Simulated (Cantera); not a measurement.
Input (Python, Cantera) and output of one run.

```python
import numpy as np
import cantera as ct

gas_names = """
    C CCL CCL2 CCL3 CCL4 CH CHCL CHCL3 CH2 CH2CL2 CH3 CH3CL CH4 C2 C2CL2 C2CL4 C2CL6 C2H C2HCL
    C2H2,acetylene C2H2,vinylidene C2H3,vinyl C2H4 C2H5 C2H6 C3 C3H3,propargyl C3H4,allene C3H4,propyne
    C3H4,cyclo- C3H5,allyl C3H6,propylene C3H6,cyclo- C3H7,n-propyl C3H7,i-propyl C3H8 C4 C4H2
    C4H4,1,3-cyclo- C4H6,butadiene C4H6,2-butyne C4H6,cyclo- C4H8,1-butene C4H8,cis2-buten
    C4H8,tr2-butene C4H8,isobutene C4H8,cyclo- C4H9,n-butyl C4H9,i-butyl C4H9,s-butyl C4H9,t-butyl
    C4H10,isobutane C4H10,n-butane C5 C5H6,1,3cyclo- C5H8,cyclo- C5H10,1-pentene C5H10,cyclo-
    C5H11,pentyl C5H11,t-pentyl C5H12,n-pentane C5H12,i-pentane CH3C(CH3)2CH3 C6H2 C6H5,phenyl C6H6
    C6H10,cyclo- C6H12,1-hexene C6H12,cyclo- C6H13,n-hexyl C7H7,benzyl C7H8 C7H14,1-heptene
    C7H15,n-heptyl C7H16,n-heptane C8H8,styrene C8H10,ethylbenz C8H16,1-octene C8H17,n-octyl
    C8H18,isooctane C8H18,n-octane C9H19,n-nonyl C10H8,naphthale C10H21,n-decyl C12H9,o-bipheny
    C12H10,bipheny CL CL2 H HCL H2 Si SiC SiC2 SiC4H12 SiCL SiCL2 SiCL3 SiCL4 SiH SiHCL3 SiH2 SiH2CL2
    SiH3 SiH3CL SiH4 Si2 Si2C Si3
""".split()
cond_names = """
    C(gr) C6H6(L) C7H8(L) C8H18(L),n-octa Si(cr) Si(L) SiC(b)
""".split()


def load(file, names, dense=False):
    # The tables refer to 1 bar. Condensed volumes are neglected.
    table = {s.name: s for s in ct.Species.list_from_file(file)}
    out = []
    for n in names:
        d = dict(table[n].input_data)
        d["thermo"] = dict(d["thermo"], **{"reference-pressure": 1e5})
        if dense:
            d["equation-of-state"] = {"model": "constant-volume", "density": "1e6 g/cm^3"}
        out.append(ct.Species.from_dict(d))
    return out


gas = ct.Solution(thermo="ideal-gas", species=load("nasa_gas.yaml", gas_names))
cond = {s.name: ct.Solution(thermo="fixed-stoichiometry", species=[s], name=s.name)
        for s in load("nasa_condensed.yaml", cond_names, dense=True)}
atoms = {
    'SiHCl3': {'Si': 1, 'H': 1, 'CL': 3},
    'C2H2': {'C': 2, 'H': 2},
    'H2': {'H': 2},
    'HCl': {'H': 1, 'CL': 1},
}
top_T = {'C(gr)': 4500, 'SiC(b)': 3050}  # K; cautious upper limits of use, not melting points


def equilibrate(T, P, feed):
    n = {}
    for name, mol in feed.items():
        for a, k in atoms[name].items():
            n[a] = n.get(a, 0.0) + k * mol
    gas.TPX = T, P, n
    mass = sum(n.values()) * gas.mean_molecular_weight
    gas.equilibrate("TP")
    valid = [c for c in cond.values() if c.min_temp <= T <= top_T.get(c.name, c.max_temp)]
    mix = ct.Mixture([(gas, mass / gas.mean_molecular_weight)] + [(c, 0.0) for c in valid])
    mix.T, mix.P = T, P
    mix.equilibrate("TP", solver="vcs", rtol=1e-11, max_steps=5000)
    return mix


results = []
feed = {'SiHCl3': 1, 'C2H2': 0.015, 'H2': 520, 'HCl': 0.072}  # mol
P = 10000  # Pa
for T in [1948, 1973, 1998, 2023, 2048, 2073, 2098, 2123, 2148, 2173, 2198, 2223, 2248]:
    mix = equilibrate(T, P, feed)
    results.append((T, P, feed, dict(zip(mix.species_names, mix.species_moles))))

top = {s: max(r[3][s] / sum(r[3][g] for g in gas_names) for r in results) for s in gas_names}
cols = sorted((s for s in top if top[s] > 1e-06), key=lambda s: -top[s])[:8]
seen = [c for c in cond_names if any(r[3].get(c, 0) > 1e-12 for r in results)]
print("log10 of partial pressures in bar; condensed amounts in mol")
print(f"{'T/K':>10s}" + "".join(f"{s[:9]:>10s}" for s in cols + seen))
for T, P, feed, n in results:
    ng = sum(n[g] for g in gas_names)
    print(f"{T:10.4g}" + "".join(f"{np.log10(max(n[s] / ng * P / 1e5, 1e-99)):10.3f}" for s in cols)
          + "".join(f"{n.get(c, 0):10.4g}" for c in seen))
```

It prints:

```
log10 of partial pressures in bar; condensed amounts in mol
       T/K        H2         H       HCL        Si       SiH      SiH2        CL     SiCL2     Si(L)    SiC(b)
      1948    -1.004    -3.449    -3.246    -4.634    -5.250    -5.110    -5.816    -5.082    0.7233   0.02498
      1973    -1.005    -3.372    -3.246    -4.501    -5.144    -5.046    -5.740    -5.095    0.6625   0.02305
      1998    -1.005    -3.297    -3.247    -4.371    -5.040    -4.984    -5.667    -5.108    0.5837   0.02026
      2023    -1.006    -3.224    -3.247    -4.245    -4.939    -4.923    -5.595    -5.121    0.4821   0.01625
      2048    -1.006    -3.153    -3.248    -4.122    -4.841    -4.864    -5.525    -5.135    0.3517   0.01055
      2073    -1.007    -3.083    -3.249    -4.001    -4.745    -4.807    -5.457    -5.148     0.185  0.002502
      2098    -1.008    -3.016    -3.250    -3.895    -4.662    -4.761    -5.391    -5.171         0         0
      2123    -1.008    -2.949    -3.248    -3.878    -4.669    -4.804    -5.324    -5.276         0         0
      2148    -1.009    -2.885    -3.247    -3.863    -4.676    -4.848    -5.258    -5.382         0         0
      2173    -1.010    -2.821    -3.247    -3.850    -4.686    -4.893    -5.195    -5.488         0         0
      2198    -1.011    -2.760    -3.247    -3.838    -4.696    -4.937    -5.133    -5.593         0         0
      2223    -1.012    -2.699    -3.247    -3.829    -4.708    -4.983    -5.074    -5.698         0         0
      2248    -1.013    -2.641    -3.248    -3.820    -4.721    -5.028    -5.015    -5.802         0         0
```

Method: chemical equilibrium by Gibbs-energy minimisation in Cantera with the NASA 1993 tables (ideal gas, pure condensed phases). Mutual solubility and eutectic melting of coexisting phases are not modelled. The tables' values for SiCl are old estimates; treat these amounts as uncertain. Gases not in the tables: Si2H6 and higher silanes.
